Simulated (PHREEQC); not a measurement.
Part of a PHREEQC output (ion-association model, phreeqc.dat) (species under 1e-09 mol/kgw left out):

```
Initial solution 1.

-----------------------------Solution composition------------------------------

	Elements           Molality       Moles

	Cl                2.518e-02   2.518e-02
	K                 2.400e-02   2.400e-02
	Mg                1.050e-03   1.050e-03
	S(6)              4.600e-04   4.600e-04

----------------------------Description of solution----------------------------

                                       pH  =   6.955      Charge balance
                                       pe  =   4.000
    Specific Conductance (µS/cm,  25°C)  = 3443
                        Density (g/cm³)  =   0.99828
                               Volume (L)  =   1.00363
                        Activity of water  =   0.999
                 Ionic strength (mol/kgw)  =   2.743e-02
                       Mass of water (kg)  =   1.000e+00
                 Total alkalinity (eq/kg)  =   1.882e-18
                       Temperature (°C)  =  25.00
                  Electrical balance (eq)  =   7.622e-17
 Percent error, 100*(Cat-|An|)/(Cat+|An|)  =   0.00
                               Iterations  =   4
                                  Total H  = 1.110124e+02
                                  Total O  = 5.550806e+01

----------------------------Distribution of species----------------------------

                                               Log       Log       Log    mole V
   Species          Molality    Activity  Molality  Activity     Gamma  cm³/mol

   H+              1.263e-07   1.108e-07    -6.899    -6.955    -0.057      0.00
   OH-             1.075e-07   9.127e-08    -6.969    -7.040    -0.071     -3.95
   H2O             5.551e+01   9.991e-01     1.744    -0.000     0.000     18.07
Cl            2.518e-02
   Cl-             2.518e-02   2.143e-02    -1.599    -1.669    -0.070     18.20
K             2.400e-02
   K+              2.396e-02   2.037e-02    -1.620    -1.691    -0.071      9.12
   KSO4-           3.565e-05   3.067e-05    -4.448    -4.513    -0.065     34.23
Mg            1.050e-03
   Mg+2            1.022e-03   5.685e-04    -2.991    -3.245    -0.255    -21.44
   MgSO4           2.838e-05   2.856e-05    -4.547    -4.544     0.003      5.84
   MgOH+           2.149e-08   1.861e-08    -7.668    -7.730    -0.062     (0)
S(6)          4.600e-04
   SO4-2           3.960e-04   2.143e-04    -3.402    -3.669    -0.267     15.02
   KSO4-           3.565e-05   3.067e-05    -4.448    -4.513    -0.065     34.23
   MgSO4           2.838e-05   2.856e-05    -4.547    -4.544     0.003      5.84
   HSO4-           2.701e-09   2.308e-09    -8.568    -8.637    -0.068     40.40

------------------------------Saturation indices-------------------------------

  Phase               SI** log IAP   log K(298 K,   1 atm)

  H2(g)           -21.96    -25.06   -3.10  H2
  H2O(g)           -1.50     -0.00    1.50  H2O
  O2(g)           -39.37    -42.26   -2.89  O2
  Sylvite          -4.26     -3.36    0.90  KCl

**For a gas, SI = log10(fugacity). Fugacity = pressure * phi / 1 atm.
  For ideal gases, phi = 1.
```

Task: What share of the Mg does its main species hold, and what mean charge does dissolved Mg carry?

Result: Mg+2 holds 97 % of the Mg; over all its species the charge per Mg is 1.95.

This is a speciation only: nothing precipitates in the calculation. Rows of some solids may be left out of the saturation table. The pe isn't typed and stays at its default of 4, so the indices of metals, sulfur and redox gases mean little.
